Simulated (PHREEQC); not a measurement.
AlCl3 is added in steps, without added water, to 1 kg of water holding 2.7 mmol/kgw HF and 4.1 mmol/kgw KCl, at 82 °C. Oxygen alone is held at its pressure in air (log pO2 = -0.68). CO2 from the air is kept out. Solids allowed: Boehmite. Others were left out.

Base run: PHREEQC, ion-association model, wateq4f.dat. Each further column changes one thing. The table gives Al+3 (mol/kgw).

```csv
AlCl3 added (mol),base,metal-ligand complexes left out,database phreeqc.dat,all activity coefficients set to 1,Debye-Hückel limiting law
0,0,0,0,0,0
0.000775,1.41e-8,0.000500,1.41e-8,8.19e-9,1.63e-8
0.001356,2.89e-6,0.000949,2.89e-6,2.09e-6,?
0.002131,0.000136,0.00160,0.000136,0.000122,0.000150
0.002713,0.000426,0.00211,0.000426,0.000396,?
0.003488,0.000989,0.00281,0.000989,0.000939,0.00104
0.004069,0.00147,?,0.00147,0.00141,0.00153
0.004844,0.00216,0.00405,0.00216,?,?
0.005425,0.00269,0.00459,0.00269,0.00258,?
0.0062,0.00340,0.00531,0.00340,0.00327,?
```

**Question.** What belongs in the gaps?

**Answer.** 
- 0.001356, Debye-Hückel limiting law: 3.33e-6
- 0.002713, Debye-Hückel limiting law: 0.000458
- 0.004069, metal-ligand complexes left out: 0.00334
- 0.004844, all activity coefficients set to 1: 0.00207
- 0.004844, Debye-Hückel limiting law: 0.00223
- 0.005425, Debye-Hückel limiting law: 0.00277
- 0.0062, Debye-Hückel limiting law: 0.00350

At this temperature some constants are extrapolated from 25 °C, and those without enthalpy data are left unchanged. Fluoro complexes past AlF4- and FeF3 are missing from the database. phreeqc.dat and wateq4f.dat share most of their constants, so their agreement is no independent check. Solids allowed in the column 'database phreeqc.dat': Al(OH)3(a), Sylvite.
